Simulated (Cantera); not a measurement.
A closed system holds: 1 mol SiF₄, a varied amount of C₂H₄, 1800 mol H₂, equilibrated at 13.3 mbar.

Cantera equilibrium calculation (NASA polynomials, part measured and part estimated; ideal gas, pure solids and liquids). Candidate condensed phases: C, C₆H₆, C₇H₈, C₈H₁₈, Si, SiC; 113 gas species. Mutual solubility and eutectic melting of coexisting phases are not modelled. The tables' values for SiF₂, SiF₃ are old estimates. Rates play no part.

**Question.** What condenses at these points (T in °C, n(C₂H₄) in mol): (1502, 0.036); (1502, 0.16); (902, 0.33); (1802, 0.017); (1802, 0.23); (1352, 0.036); (1652, 0.017)?

**Answer.** 
```tsv
T (°C)	n(C₂H₄) in mol	condensed phases	Si condensed (%)
1502	0.036	SiC	6.9
1502	0.16	SiC	31.7
902	0.33	C + SiC	19.4
1802	0.017	gas only	0.0
1802	0.23	gas only	0.0
1352	0.036	Si + SiC	13.9
1652	0.017	gas only	0.0
```
